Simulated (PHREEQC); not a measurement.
PHREEQC input (ion-association model, phreeqc.dat):

```
SOLUTION 1
  temp 25
  units mol/kgw
  pH 7 charge
  S(6) 0.23274
  Fe(2) 0.22
  Fe(3) 0.00116
END
```

Output (species under 1e-12 mol/kgw left out):

```
Initial solution 1.

-----------------------------Solution composition------------------------------

	Elements           Molality       Moles

	Fe(2)             2.200e-01   2.200e-01
	Fe(3)             1.160e-03   1.160e-03
	S(6)              2.327e-01   2.327e-01

----------------------------Description of solution----------------------------

                                       pH  =   2.394      Charge balance
                                       pe  =   4.000
    Specific Conductance (µS/cm,  25°C)  = 17033
                        Density (g/cm³)  =   1.02956
                               Volume (L)  =   1.00502
                        Activity of water  =   0.994
                 Ionic strength (mol/kgw)  =   4.489e-01
                       Mass of water (kg)  =   1.000e+00
                 Total alkalinity (eq/kg)  =  -2.432e-02
                       Temperature (°C)  =  25.00
                  Electrical balance (eq)  =   8.327e-16
 Percent error, 100*(Cat-|An|)/(Cat+|An|)  =   0.00
                               Iterations  =  13
                                  Total H  = 1.110345e+02
                                  Total O  = 5.643719e+01

---------------------------------Redox couples---------------------------------

	Redox couple             pe  Eh (volts)

	Fe(2)/Fe(3)          8.8708      0.5248

----------------------------Distribution of species----------------------------

                                               Log       Log       Log    mole V
   Species          Molality    Activity  Molality  Activity     Gamma  cm³/mol

   H+              5.250e-03   4.032e-03    -2.280    -2.394    -0.115      0.00
   OH-             3.892e-12   2.496e-12   -11.410   -11.603    -0.193     -3.02
   H2O             5.551e+01   9.941e-01     1.744    -0.003     0.000     18.07
Fe(2)         2.200e-01
   Fe+2            1.099e-01   2.832e-02    -0.959    -1.548    -0.589    -20.92
   FeSO4           1.058e-01   1.174e-01    -0.975    -0.931     0.045     18.97
   FeHSO4+         4.253e-03   3.110e-03    -2.371    -2.507    -0.136     (0)
   FeOH+           3.211e-09   2.208e-09    -8.493    -8.656    -0.163     (0)
Fe(3)         1.160e-03
   FeSO4+          7.464e-04   5.132e-04    -3.127    -3.290    -0.163     (0)
   Fe(SO4)2-       3.578e-04   2.617e-04    -3.446    -3.582    -0.136     (0)
   Fe+3            2.161e-05   2.008e-06    -4.665    -5.697    -1.032     (0)
   FeHSO4+2        1.938e-05   5.541e-06    -4.713    -5.256    -0.544     (0)
   FeOH+2          1.431e-05   3.197e-06    -4.844    -5.495    -0.651     (0)
   Fe(OH)2+        3.740e-07   2.610e-07    -6.427    -6.583    -0.156     (0)
   Fe2(OH)2+4      4.116e-08   2.751e-10    -7.386    -9.560    -2.175     (0)
   Fe3(OH)4+5      3.755e-11   1.500e-14   -10.425   -13.824    -3.398     (0)
   Fe(OH)3         7.477e-12   8.291e-12   -11.126   -11.081     0.045     (0)
S(6)          2.327e-01
   SO4-2           1.087e-01   2.331e-02    -0.964    -1.633    -0.669     16.92
   FeSO4           1.058e-01   1.174e-01    -0.975    -0.931     0.045     18.97
   HSO4-           1.249e-02   9.135e-03    -1.903    -2.039    -0.136     40.84
   FeHSO4+         4.253e-03   3.110e-03    -2.371    -2.507    -0.136     (0)
   FeSO4+          7.464e-04   5.132e-04    -3.127    -3.290    -0.163     (0)
   Fe(SO4)2-       3.578e-04   2.617e-04    -3.446    -3.582    -0.136     (0)
   FeHSO4+2        1.938e-05   5.541e-06    -4.713    -5.256    -0.544     (0)

------------------------------Saturation indices-------------------------------

  Phase               SI** log IAP   log K(298 K,   1 atm)

  Fe(OH)3(a)       -3.41      1.48    4.89  Fe(OH)3
  Goethite          2.48      1.48   -1.00  FeOOH
  H2(g)           -12.84    -15.94   -3.10  H2
  H2O(g)           -1.51     -0.00    1.50  H2O
  Hematite          6.97      2.96   -4.01  Fe2O3
  Melanterite      -0.99     -3.20   -2.21  FeSO4:7H2O
  O2(g)           -57.61    -60.51   -2.89  O2

**For a gas, SI = log10(fugacity). Fugacity = pressure * phi / 1 atm.
  For ideal gases, phi = 1.
```

No solid was allowed to form. Saturation is exceeded, for instance for Hematite (slow to form), Goethite (slow to form); the values hold only as long as no solid forms. Species that the database lacks are ignored. Rows of some solids may be left out of the saturation table. The pe isn't typed and stays at its default of 4, so the indices of metals, sulfur and redox gases mean little.
